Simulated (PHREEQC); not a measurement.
Part of a PHREEQC output (ion-association model, wateq4f.dat) (species under 1e-09 mol/kgw left out):

```
Initial solution 1.

-----------------------------Solution composition------------------------------

	Elements           Molality       Moles

	Na                1.600e-01   1.600e-01
	S(6)              2.640e-02   2.640e-02
	Zn                8.400e-03   8.400e-03

----------------------------Description of solution----------------------------

                                       pH  =  12.824      Charge balance
                                       pe  =   4.000
                        Activity of water  =   0.995
                 Ionic strength (mol/kgw)  =   1.823e-01
                       Mass of water (kg)  =   1.000e+00
                 Total alkalinity (eq/kg)  =   1.240e-01
                       Temperature (°C)  =  25.00
                  Electrical balance (eq)  =   6.546e-17
 Percent error, 100*(Cat-|An|)/(Cat+|An|)  =   0.00
                               Iterations  =  11
                                  Total H  = 1.111364e+02
                                  Total O  = 5.573582e+01

----------------------------Distribution of species----------------------------

                                               Log       Log       Log    mole V
   Species          Molality    Activity  Molality  Activity     Gamma  cm³/mol

   OH-             9.295e-02   6.640e-02    -1.032    -1.178    -0.146     (0)
   H2O             5.551e+01   9.952e-01     1.744    -0.002     0.000     18.07
Na            1.600e-01
   Na+             1.550e-01   1.160e-01    -0.810    -0.936    -0.126     (0)
   NaSO4-          5.005e-03   3.763e-03    -2.301    -2.425    -0.124     (0)
S(6)          2.640e-02
   SO4-2           2.140e-02   6.471e-03    -1.670    -2.189    -0.519     (0)
   NaSO4-          5.005e-03   3.763e-03    -2.301    -2.425    -0.124     (0)
Zn            8.400e-03
   Zn(OH)4-2       5.933e-03   1.881e-03    -2.227    -2.726    -0.499     (0)
   Zn(OH)3-        2.385e-03   1.790e-03    -2.623    -2.747    -0.125     (0)
   Zn(OH)2         8.181e-05   8.532e-05    -4.087    -4.069     0.018     (0)
   ZnOH+           1.493e-09   1.120e-09    -8.826    -8.951    -0.125     (0)

------------------------------Saturation indices-------------------------------

  Phase               SI** log IAP   log K(298 K,   1 atm)

  Bianchite       -13.25    -15.01   -1.76  ZnSO4:6H2O
  Goslarite       -13.06    -15.02   -1.96  ZnSO4:7H2O
  H2(g)           -33.65    -36.80   -3.15  H2
  H2O(g)           -1.51     -0.00    1.51  H2O
  Mirabilite       -2.97     -4.08   -1.11  Na2SO4:10H2O
  O2(g)           -15.90    -18.79   -2.89  O2
  Thenardite       -3.88     -4.06   -0.18  Na2SO4
  Zincite(c)        1.69     12.83   11.14  ZnO
  Zincosite       -18.01    -15.00    3.01  ZnSO4
  Zn(OH)2-a         0.38     12.83   12.45  Zn(OH)2
  Zn(OH)2-b         1.08     12.83   11.75  Zn(OH)2
  Zn(OH)2-c         0.63     12.83   12.20  Zn(OH)2
  Zn(OH)2-e         1.33     12.83   11.50  Zn(OH)2
  Zn(OH)2-g         1.12     12.83   11.71  Zn(OH)2
  Zn2(OH)2SO4      -9.67     -2.17    7.50  Zn2(OH)2SO4
  Zn3O(SO4)2      -36.19    -17.17   19.02  ZnO:2ZnSO4
  Zn4(OH)6SO4      -4.91     23.49   28.40  Zn4(OH)6SO4
  ZnMetal         -46.57    -20.81   25.76  Zn
  ZnO(a)            1.52     12.83   11.31  ZnO
  ZnSO4:H2O       -14.43    -15.00   -0.57  ZnSO4:H2O

**For a gas, SI = log10(fugacity). Fugacity = pressure * phi / 1 atm.
  For ideal gases, phi = 1.
```

Question: What share of the S does its main species hold, and what mean charge does dissolved S carry?

Answer: SO4-2 holds 81 % of the S; over all its species the charge per S is -1.81.

No solid was allowed to form. Examples of supersaturated solids here: Zn(OH)2-e, Zn(OH)2-a. Others may be too. Species that the database lacks are ignored. Rows of some solids may be left out of the saturation table. The pe isn't typed and stays at its default of 4, so the indices of metals, sulfur and redox gases mean little.
